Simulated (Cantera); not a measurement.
Input (Python, Cantera) and output of one run.

```python
import numpy as np
import cantera as ct

gas_names = """
    O2 H2O
""".split()
cond_names = """
    Fe(d) FeO(L) Fe2O3(s) Fe3O4(s)
""".split()


def load(file, names, dense=False):
    # The tables refer to 1 bar. Condensed volumes are neglected.
    table = {s.name: s for s in ct.Species.list_from_file(file)}
    out = []
    for n in names:
        d = dict(table[n].input_data)
        d["thermo"] = dict(d["thermo"], **{"reference-pressure": 1e5})
        if dense:
            d["equation-of-state"] = {"model": "constant-volume", "density": "1e6 g/cm^3"}
        out.append(ct.Species.from_dict(d))
    return out


species = {s.name: s for s in load("nasa_gas.yaml", gas_names) + load("nasa_condensed.yaml", cond_names)}
T = 1725
g = {n: (s.thermo.h(T) - T * s.thermo.s(T)) / (ct.gas_constant * T * np.log(10)) for n, s in species.items()}
valid = cond_names  # the entries whose range holds T


def stable(la, lb):
    # potentials (over RT ln 10) of the two non-metals from log10 p(O2) and log10 p(H2O) in bar
    mu = {}
    mu["O"] = (g["O2"] + la) / 2
    mu["H"] = (g["H2O"] + lb - 1 * mu["O"]) / 2
    cost = {}
    for n in valid:
        c = species[n].composition
        cost[n] = (g[n] - sum(c.get(e, 0) * m for e, m in mu.items())) / c["Fe"]
    return min(cost, key=cost.get)


results = []
for lb in [0, -0.8, -1.5, -2.2, -3, -3.8, -4.5, -5.2, -6, -6.8, -7.5, -8.2, -9]:
    row = [stable(la, lb) for la in [-17, -15.7, -14.4, -13.1, -11.9, -10.6, -9.3, -8, -6.7, -5.4, -4.1, -2.9, -1.6, -0.3, 1]]
    results.append(row)
    print(f"{lb:6.1f}  " + " ".join(f"{valid.index(n):x}" for n in row))
print("key: " + ", ".join(f"{i:x} {n}" for i, n in enumerate(valid)))
```

Output:

```
   0.0  0 0 0 0 0 0 1 1 1 1 3 3 3 3 2
  -0.8  0 0 0 0 0 0 1 1 1 1 3 3 3 3 2
  -1.5  0 0 0 0 0 0 1 1 1 1 3 3 3 3 2
  -2.2  0 0 0 0 0 0 1 1 1 1 3 3 3 3 2
  -3.0  0 0 0 0 0 0 1 1 1 1 3 3 3 3 2
  -3.8  0 0 0 0 0 0 1 1 1 1 3 3 3 3 2
  -4.5  0 0 0 0 0 0 1 1 1 1 3 3 3 3 2
  -5.2  0 0 0 0 0 0 1 1 1 1 3 3 3 3 2
  -6.0  0 0 0 0 0 0 1 1 1 1 3 3 3 3 2
  -6.8  0 0 0 0 0 0 1 1 1 1 3 3 3 3 2
  -7.5  0 0 0 0 0 0 1 1 1 1 3 3 3 3 2
  -8.2  0 0 0 0 0 0 1 1 1 1 3 3 3 3 2
  -9.0  0 0 0 0 0 0 1 1 1 1 3 3 3 3 2
key: 0 Fe(d), 1 FeO(L), 2 Fe2O3(s), 3 Fe3O4(s)
```

Cantera with NASA thermochemical tables; ideal gases at 1 bar, condensed phases pure. FeO: taken at fixed stoichiometry. Part of the grid cannot be reached: there another gas would pass 10 bar, or a non-metal would condense.
